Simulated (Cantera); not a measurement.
# Premixed flame

A freely propagating, adiabatic, planar premixed flame of CH4 : O2 : N2 = 1 : 3.03 : 11.4 (molar parts), equivalence ratio 0.66, unburnt at 400 K and 101000 Pa; mixture-averaged transport, grid criteria slope 0.08 and curve 0.16, no radiation.

Cantera simulation using GRI-Mech 3.0 (53 species, 325 reactions); the numbers are that mechanism's predictions, not measurements. Burning velocities carry a grid error of a few per cent, more on coarse grids.

```json
[
 {"z (mm)": "-1.83", "T (K)": "400", "u (m/s)": "0.299", "x CH4": "0.0648", "x O2": "0.196", "x NO": "<1e-8", "x H": "<1e-8", "x CH2O": "1.29e-7", "x H2O2": "4.27e-8"},
 {"z (mm)": "-1.22", "T (K)": "405", "u (m/s)": "0.303", "x CH4": "0.0644", "x O2": "0.196", "x NO": "<1e-8", "x H": "<1e-8", "x CH2O": "2.82e-6", "x H2O2": "6.09e-7"},
 {"z (mm)": "-0.917", "T (K)": "420", "u (m/s)": "0.314", "x CH4": "0.0635", "x O2": "0.195", "x NO": "<1e-8", "x H": "<1e-8", "x CH2O": "1.44e-5", "x H2O2": "2.42e-6"},
 {"z (mm)": "-0.611", "T (K)": "499", "u (m/s)": "0.375", "x CH4": "0.0591", "x O2": "0.189", "x NO": "2.48e-8", "x H": "<1e-8", "x CH2O": "0.000108", "x H2O2": "1.16e-5"},
 {"z (mm)": "-0.306", "T (K)": "855", "u (m/s)": "0.646", "x CH4": "0.0399", "x O2": "0.160", "x NO": "3.73e-7", "x H": "9.25e-6", "x CH2O": "0.000649", "x H2O2": "3.28e-5"},
 {"z (mm)": "-0.153", "T (K)": "1187", "u (m/s)": "0.900", "x CH4": "0.0215", "x O2": "0.128", "x NO": "8.91e-7", "x H": "0.000128", "x CH2O": "0.000783", "x H2O2": "2.42e-5"},
 {"z (mm)": "0", "T (K)": "1506", "u (m/s)": "1.14", "x CH4": "0.00453", "x O2": "0.0939", "x NO": "1.61e-6", "x H": "0.000789", "x CH2O": "0.000382", "x H2O2": "1.89e-6"},
 {"z (mm)": "0.153", "T (K)": "1638", "u (m/s)": "1.24", "x CH4": "0.000222", "x O2": "0.0770", "x NO": "2.44e-6", "x H": "0.00136", "x CH2O": "3.25e-5", "x H2O2": "6.31e-7"},
 {"z (mm)": "0.306", "T (K)": "1692", "u (m/s)": "1.27", "x CH4": "6.21e-6", "x O2": "0.0721", "x NO": "3.09e-6", "x H": "0.00130", "x CH2O": "1.04e-6", "x H2O2": "5.14e-7"},
 {"z (mm)": "0.611", "T (K)": "1753", "u (m/s)": "1.32", "x CH4": "1.05e-8", "x O2": "0.0689", "x NO": "3.97e-6", "x H": "0.000809", "x CH2O": "<1e-8", "x H2O2": "3.52e-7"},
 {"z (mm)": "1.22", "T (K)": "1804", "u (m/s)": "1.35", "x CH4": "<1e-8", "x O2": "0.0674", "x NO": "4.88e-6", "x H": "0.000285", "x CH2O": "<1e-8", "x H2O2": "2.05e-7"},
 {"z (mm)": "2.45", "T (K)": "1832", "u (m/s)": "1.37", "x CH4": "<1e-8", "x O2": "0.0670", "x NO": "5.61e-6", "x H": "5.95e-5", "x CH2O": "<1e-8", "x H2O2": "1.04e-7"},
 {"z (mm)": "4.89", "T (K)": "1843", "u (m/s)": "1.38", "x CH4": "<1e-8", "x O2": "0.0669", "x NO": "6.06e-6", "x H": "1.12e-5", "x CH2O": "<1e-8", "x H2O2": "5.31e-8"}
]
```
x: mole fraction of selected species; z is measured from the peak of heat release.

```
Quantity                     Result
------------------------  ---------
laminar burning velocity  29.9 cm/s
thermal thickness          0.611 mm
peak x(H)                   0.00139
peak x(CH2O)               0.000801
peak x(H2O2)                3.34e-5
grid points                     130
```
